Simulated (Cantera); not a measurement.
A counterflow diffusion flame at 280000 Pa, nozzles 20 mm apart: fuel side C₂H₄ : N₂ = 1 : 1.7 (molar parts) at 550 K, oxidiser side O₂ : N₂ = 0.21 : 0.79 (molar parts) at 500 K, fuel mass flux 1 times the oxidiser's; mixture-averaged transport, no radiation.

Detailed kinetics in Cantera: GRI-Mech 3.0 (53 species, 325 reactions). GRI-Mech 3.0 was tuned for natural gas; its chemistry of ethylene as a main component is partial and can be far from experiment. GRI-Mech 3.0 has no aromatics or soot, which form on the fuel side of real flames. The maximum strain rate includes the flame's own expansion and is several times the mean.

x: mole fraction; the columns are a selection and need not sum to one.

```json
[
 {"oxidiser flux (kg/m²/s)": "0.7", "max strain (1/s)": "175", "mean strain (1/s)": "38.4", "T max (K)": "2208", "peak x OH": "0.00551", "peak x H": "0.00206", "peak x NO": "0.000404", "peak x CO": "0.0674", "peak x C₂H₂": "0.0537"},
 {"oxidiser flux (kg/m²/s)": "1", "max strain (1/s)": "[?]", "mean strain (1/s)": "54.9", "T max (K)": "2190", "peak x OH": "0.00565", "peak x H": "[?]", "peak x NO": "0.000390", "peak x CO": "0.0666", "peak x C₂H₂": "0.0529"},
 {"oxidiser flux (kg/m²/s)": "1.6", "max strain (1/s)": "383", "mean strain (1/s)": "87.8", "T max (K)": "2168", "peak x OH": "0.00582", "peak x H": "0.00250", "peak x NO": "0.000370", "peak x CO": "0.0658", "peak x C₂H₂": "0.0517"},
 {"oxidiser flux (kg/m²/s)": "2.3", "max strain (1/s)": "542", "mean strain (1/s)": "126", "T max (K)": "2151", "peak x OH": "0.00593", "peak x H": "0.00272", "peak x NO": "0.000353", "peak x CO": "0.0655", "peak x C₂H₂": "0.0508"},
 {"oxidiser flux (kg/m²/s)": "3.5", "max strain (1/s)": "809", "mean strain (1/s)": "192", "T max (K)": "2129", "peak x OH": "0.00602", "peak x H": "0.00299", "peak x NO": "0.000330", "peak x CO": "0.0653", "peak x C₂H₂": "0.0497"},
 {"oxidiser flux (kg/m²/s)": "5.2", "max strain (1/s)": "1180", "mean strain (1/s)": "285", "T max (K)": "2107", "peak x OH": "0.00605", "peak x H": "0.00324", "peak x NO": "0.000303", "peak x CO": "0.0654", "peak x C₂H₂": "0.0485"},
 {"oxidiser flux (kg/m²/s)": "7.9", "max strain (1/s)": "[?]", "mean strain (1/s)": "433", "T max (K)": "2080", "peak x OH": "0.00600", "peak x H": "[?]", "peak x NO": "[?]", "peak x CO": "0.0657", "peak x C₂H₂": "0.0469"}
]
```

**Question.** Some entries are withheld; supply them.

**Answer.** 
- 1, max strain (1/s): 245
- 1, peak x H: 0.00224
- 7.9, max strain (1/s): 1750
- 7.9, peak x H: 0.00351
- 7.9, peak x NO: 0.000268
